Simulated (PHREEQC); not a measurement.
PHREEQC input (ion-association model, wateq4f.dat):

```
SOLUTION 1
  temp 25
  units mmol/kgw
  pH 7 charge
  S(6) 15.6
  Al 9.6
  Cl 8.2
  Cu(2) 4.1
END
```

Output:

```
Initial solution 1.

-----------------------------Solution composition------------------------------

	Elements           Molality       Moles

	Al                9.600e-03   9.600e-03
	Cl                8.200e-03   8.200e-03
	Cu(2)             4.100e-03   4.100e-03
	S(6)              1.560e-02   1.560e-02

----------------------------Description of solution----------------------------

                                       pH  =   2.796      Charge balance
                                       pe  =   4.000
                        Activity of water  =   0.999
                 Ionic strength (mol/kgw)  =   3.702e-02
                       Mass of water (kg)  =   1.000e+00
                 Total alkalinity (eq/kg)  =  -2.400e-03
                       Temperature (°C)  =  25.00
                  Electrical balance (eq)  =   2.651e-10
 Percent error, 100*(Cat-|An|)/(Cat+|An|)  =   0.00
                               Iterations  =  11
                                  Total H  = 1.110148e+02
                                  Total O  = 5.556862e+01

----------------------------Distribution of species----------------------------

                                               Log       Log       Log    mole V
   Species          Molality    Activity  Molality  Activity     Gamma  cm³/mol

   H+              1.847e-03   1.599e-03    -2.733    -2.796    -0.063      0.00
   OH-             7.527e-12   6.256e-12   -11.123   -11.204    -0.080     (0)
   H2O             5.551e+01   9.995e-01     1.744    -0.000     0.000     18.07
Al            9.600e-03
   AlSO4+          6.768e-03   5.676e-03    -2.170    -2.246    -0.076     (0)
   Al+3            2.179e-03   5.960e-04    -2.662    -3.225    -0.563     (0)
   Al(SO4)2-       6.446e-04   5.406e-04    -3.191    -3.267    -0.076     (0)
   AlOH+2          7.257e-06   3.699e-06    -5.139    -5.432    -0.293     (0)
   AlHSO4+2        1.631e-06   8.050e-07    -5.788    -6.094    -0.307     (0)
   Al(OH)2+        2.144e-08   1.812e-08    -7.669    -7.742    -0.073     (0)
   Al(OH)3         1.654e-12   1.668e-12   -11.781   -11.778     0.004     (0)
   Al(OH)4-        2.343e-15   1.965e-15   -14.630   -14.707    -0.076     (0)
Cl            8.200e-03
   Cl-             8.165e-03   6.794e-03    -2.088    -2.168    -0.080     (0)
   CuCl+           3.511e-05   2.932e-05    -4.455    -4.533    -0.078     (0)
   CuCl2           1.061e-07   1.070e-07    -6.974    -6.971     0.004     (0)
   CuCl3-          3.088e-12   2.579e-12   -11.510   -11.589    -0.078     (0)
   CuCl4-2         1.745e-16   8.781e-17   -15.758   -16.056    -0.298     (0)
Cu(2)         4.100e-03
   Cu+2            3.087e-03   1.603e-03    -2.510    -2.795    -0.285     (0)
   CuSO4           9.775e-04   9.858e-04    -3.010    -3.006     0.004     (0)
   CuCl+           3.511e-05   2.932e-05    -4.455    -4.533    -0.078     (0)
   CuCl2           1.061e-07   1.070e-07    -6.974    -6.971     0.004     (0)
   CuOH+           1.200e-08   1.002e-08    -7.921    -7.999    -0.078     (0)
   Cu2(OH)2+2      8.895e-11   4.392e-11   -10.051   -10.357    -0.307     (0)
   Cu(OH)2         1.297e-11   1.308e-11   -10.887   -10.883     0.004     (0)
   CuCl3-          3.088e-12   2.579e-12   -11.510   -11.589    -0.078     (0)
   CuCl4-2         1.745e-16   8.781e-17   -15.758   -16.056    -0.298     (0)
   Cu(OH)3-        5.875e-22   4.925e-22   -21.231   -21.308    -0.077     (0)
   Cu(OH)4-2       1.244e-31   6.140e-32   -30.905   -31.212    -0.307     (0)
H(0)          3.592e-17
   H2              1.796e-17   1.811e-17   -16.746   -16.742     0.004     (0)
O(0)          0.000e+00
   O2              0.000e+00   0.000e+00   -58.900   -58.896     0.004     (0)
S(6)          1.560e-02
   AlSO4+          6.768e-03   5.676e-03    -2.170    -2.246    -0.076     (0)
   SO4-2           6.005e-03   3.012e-03    -2.221    -2.521    -0.300     (0)
   CuSO4           9.775e-04   9.858e-04    -3.010    -3.006     0.004     (0)
   Al(SO4)2-       6.446e-04   5.406e-04    -3.191    -3.267    -0.076     (0)
   HSO4-           5.584e-04   4.683e-04    -3.253    -3.329    -0.076     (0)
   AlHSO4+2        1.631e-06   8.050e-07    -5.788    -6.094    -0.307     (0)

------------------------------Saturation indices-------------------------------

  Phase               SI** log IAP   log K(298 K,   1 atm)

  Al(OH)3(a)       -5.64      5.16   10.80  Al(OH)3
  Antlerite        -8.01      0.28    8.29  Cu3(OH)4SO4
  Atacamite        -6.71      0.63    7.34  Cu2(OH)3Cl
  Basaluminite    -10.16     12.54   22.70  Al4(OH)10SO4
  Boehmite         -3.42      5.16    8.58  AlOOH
  Brochantite     -12.27      3.07   15.34  Cu4(OH)6SO4
  Chalcanthite     -2.68     -5.32   -2.64  CuSO4:5H2O
  Cu(OH)2          -5.84      2.80    8.64  Cu(OH)2
  CuOCuSO4        -14.05     -2.52   11.53  CuO:CuSO4
  CuSO4            -8.33     -5.32    3.01  CuSO4
  Diaspore         -1.72      5.16    6.88  AlOOH
  Gibbsite         -2.95      5.16    8.11  Al(OH)3
  H2(g)           -13.59    -16.74   -3.15  H2
  H2O(g)           -1.51     -0.00    1.51  H2O
  Jurbanite         0.28     -2.95   -3.23  AlOHSO4
  Langite         -13.72      3.07   16.79  Cu4(OH)6SO4:H2O
  Melanothallite  -10.86     -7.13    3.73  CuCl2
  O2(g)           -56.00    -58.90   -2.89  O2
  Tenorite         -4.82      2.80    7.62  CuO

**For a gas, SI = log10(fugacity). Fugacity = pressure * phi / 1 atm.
  For ideal gases, phi = 1.
```

This is a speciation only: nothing precipitates in the calculation. Rows of some solids may be left out of the saturation table. The pe isn't typed and stays at its default of 4, so the indices of metals, sulfur and redox gases mean little.
